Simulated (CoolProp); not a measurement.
The fluid at 298.15 K and 0.0572 MPa expands adiabatically to 0.0147 MPa with isentropic efficiency 0.8. The same conditions are run with several fluids, on thermodynamics alone (safety and materials aside).

The numbers come from the reference Helmholtz-energy equation of state of each fluid (ammonia: Gao 2020; R1123: Akasaka 2020; R1336mzz(E): Akasaka 2023; cis-2-butene: Lemmon 2005; R21: Platzer 1990) in CoolProp. The equations of Platzer and Polt are older, rougher fits.

Q: Rank ammonia, R1123, R1336mzz(E), cis-2-butene, R21 by work (kJ/kg), highest first.

A: ammonia (134), cis-2-butene (44.1), R1123 (30.1), R21 (23.5), R1336mzz(E) (15.5)

| fluid | final temperature (K) | final density (kg/m³) |
|---|---|---|
| ammonia | 231.8 | 0.131 |
| R1123 | 260.5 | 0.558 |
| R1336mzz(E) | 277.8 | 1.05 |
| cis-2-butene | 264.9 | 0.377 |
| R21 | 255.5 | 0.717 |
